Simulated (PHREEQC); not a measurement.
PHREEQC input (ion-association model, wateq4f.dat):

```
SOLUTION 1
  temp 40
  units mmol/kgw
  pH 7 charge
  C(4) 0.054
  Na 23.054
  Cl 23
END
```

Output (species under 1e-10 mol/kgw left out):

```
Initial solution 1.

-----------------------------Solution composition------------------------------

	Elements           Molality       Moles

	C(4)              5.400e-05   5.400e-05
	Cl                2.300e-02   2.300e-02
	Na                2.305e-02   2.305e-02

----------------------------Description of solution----------------------------

                                       pH  =   7.670      Charge balance
                                       pe  =   4.000
                        Activity of water  =   0.999
                 Ionic strength (mol/kgw)  =   2.305e-02
                       Mass of water (kg)  =   1.000e+00
                 Total alkalinity (eq/kg)  =   5.400e-05
                       Total CO2 (mol/kg)  =   5.400e-05
                       Temperature (°C)  =  40.00
                  Electrical balance (eq)  =  -1.283e-13
 Percent error, 100*(Cat-|An|)/(Cat+|An|)  =  -0.00
                               Iterations  =   4
                                  Total H  = 1.110125e+02
                                  Total O  = 5.550638e+01

----------------------------Distribution of species----------------------------

                                               Log       Log       Log    mole V
   Species          Molality    Activity  Molality  Activity     Gamma  cm³/mol

   OH-             1.566e-06   1.340e-06    -5.805    -5.873    -0.068     (0)
   H+              2.423e-08   2.136e-08    -7.616    -7.670    -0.055      0.00
   H2O             5.551e+01   9.992e-01     1.744    -0.000     0.000     18.16
C(4)          5.400e-05
   HCO3-           5.130e-05   4.442e-05    -4.290    -4.352    -0.063     (0)
   CO2             1.873e-06   1.883e-06    -5.727    -5.725     0.002     (0)
   NaHCO3          4.937e-07   4.963e-07    -6.307    -6.304     0.002     (0)
   CO3-2           2.221e-07   1.248e-07    -6.653    -6.904    -0.250     (0)
   NaCO3-          1.096e-07   9.491e-08    -6.960    -7.023    -0.063     (0)
Cl            2.300e-02
   Cl-             2.300e-02   1.970e-02    -1.638    -1.706    -0.067     (0)
Na            2.305e-02
   Na+             2.305e-02   1.987e-02    -1.637    -1.702    -0.065     (0)
   NaHCO3          4.937e-07   4.963e-07    -6.307    -6.304     0.002     (0)
   NaCO3-          1.096e-07   9.491e-08    -6.960    -7.023    -0.063     (0)

------------------------------Saturation indices-------------------------------

  Phase               SI** log IAP   log K(313 K,   1 atm)

  CO2(g)           -4.10     -5.73   -1.62  CO2
  H2(g)           -23.34    -26.55   -3.21  H2
  H2O(g)           -1.14     -0.00    1.14  H2O
  Halite           -5.02     -3.41    1.61  NaCl
  Nahcolite        -5.64     -6.05   -0.42  NaHCO3
  Natron           -9.55    -10.31   -0.76  Na2CO3:10H2O
  O2(g)           -31.68    -34.67   -2.98  O2
  Thermonatrite   -10.33    -10.31    0.03  Na2CO3:H2O
  Trona           -14.94    -16.36   -1.43  NaHCO3:Na2CO3:2H2O

**For a gas, SI = log10(fugacity). Fugacity = pressure * phi / 1 atm.
  For ideal gases, phi = 1.
```

No solid was allowed to form. Species that the database lacks are ignored. Constants without temperature data keep their 25 °C values here. Rows of some solids may be left out of the saturation table. The pe isn't typed and stays at its default of 4, so the indices of metals, sulfur and redox gases mean little. Solids whose constants lack an enthalpy keep their 25 °C log K in the table.
